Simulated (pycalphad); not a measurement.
An equivalent pycalphad script:

```python
from pycalphad import Database, equilibrium, calculate, variables as v
import numpy as np
db = Database('COST507.tdb')
comps = ['MG', 'CU', 'SI', 'VA']
phases = ['BCC_A2', 'CU19SI6_ETA', 'CU33SI7_DELTA', 'CU4SI_EPSILON', 'CU56SI11_GAMMA', 'CUMG2', 'CUMGSI_SIGMA', 'CUMGSI_TAU', 'DIAMOND_A4', 'FCC_A1', 'HCP_A3', 'LAVES_C15', 'LIQUID', 'MG2SI']
eq = equilibrium(db, comps, phases, {v.X('CU'): 0.0672, v.X('SI'): 0.0259, v.T: np.arange(1650, 349, -40), v.P: 101325, v.N: 1}, output=['HM', 'SM'])
```

CALPHAD calculation (pycalphad, COST 507 light-alloy database (1999)), 1 atm. No gas phase is included, though pure Mg would boil below 1650 K. The data set is of 1999 and partly superseded. Phase fractions are per mole of atoms. Diffusion is slow at the low end, where real alloys seldom reach equilibrium.

Results at three of the temperatures:

```
T = 1490.00 K, P = 101325 Pa, N = 1 mol of atoms
G = -93676 J/mol, H = 43123 J/mol, S = 91.81 J/(mol K)  (SER reference)
chemical potentials (J/mol): Mg -89094, Cu -138377, Si -138150
phase             fraction      x(Mg)      x(Cu)      x(Si)
LIQUID              1.0000     0.9069     0.0672     0.0259
```

```
T = 1370.00 K, P = 101325 Pa, N = 1 mol of atoms
G = -82827 J/mol, H = 39051 J/mol, S = 88.96 J/(mol K)  (SER reference)
chemical potentials (J/mol): Mg -78404, Cu -125971, Si -125769
phase             fraction      x(Mg)      x(Cu)      x(Si)
LIQUID              1.0000     0.9069     0.0672     0.0259
```

```
T = 1250.00 K, P = 101325 Pa, N = 1 mol of atoms
G = -72335 J/mol, H = 34983 J/mol, S = 85.85 J/(mol K)  (SER reference)
chemical potentials (J/mol): Mg -68075, Cu -113894, Si -113675
phase             fraction      x(Mg)      x(Cu)      x(Si)
LIQUID              1.0000     0.9069     0.0672     0.0259
```

Changes of the phase set, refined by bisection:

| T (K) | phases above | phases below |
|---|---|---|
| 903.4 | LIQUID | LIQUID + MG2SI |
| 855.6 | LIQUID + MG2SI | HCP_A3 + LIQUID + MG2SI |
| 751.5 | HCP_A3 + LIQUID + MG2SI | CUMG2 + HCP_A3 + MG2SI |

Database names, with the compositions (at.%) that they take in these runs: MG2SI: Mg 67 Si 33; CUMG2: Mg 67 Cu 33. HCP_A3 is hcp.
